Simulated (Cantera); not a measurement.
Charge: 1 mol HF, 0.0062 mol SO2, held at 1298 K and 1.10e7 Pa.

Equilibrium computed with Cantera from the NASA thermochemical tables; the gas is ideal and each condensed phase is pure. Candidate condensed phases: H2O, H2SO4, S; 43 gas species. The ideal-gas law is rough above about 30 bar. The tables' values for SOF2 are old estimates; treat these amounts as uncertain. Equilibrium is a limit: real reactors are often held back by kinetics, nucleation or transport.

Base state: HF 0.992, SO2 0.00614, H2F2 0.00195, H2O 3.02e-5, SOF2 2.36e-5 (mole fractions); condensed: gas only.

Problem. What changes in the equilibrium state with this change: temperature from 1298 K to 800 K?

Solution. 
| species | before | after |
|---|---|---|
| HF | 0.992 | 0.984 |
| H2F2 | 0.00195 | 0.0101 |
| SO2 | 0.00614 | 0.00621 |
| H3F3 | 3.33e-6 | 7.86e-5 |
| SOF2 | 2.36e-5 | 2.20e-6 |
| H2O | 3.02e-5 | 1.21e-5 |

Problem. What changes in the equilibrium state with this change: SO2 from 0.0062 to 0.29 mol?

Solution. 
| species | before | after |
|---|---|---|
| HF | 0.992 | 0.774 |
| SO2 | 0.00614 | 0.225 |
| H2F2 | 0.00195 | 0.00118 |
| SO | 7.29e-7 | 1.02e-5 |
| SO2F2 | 4.92e-6 | 5.34e-5 |
| H2O | 3.02e-5 | 0.000162 |
| SOF2 | 2.36e-5 | 9.83e-5 |
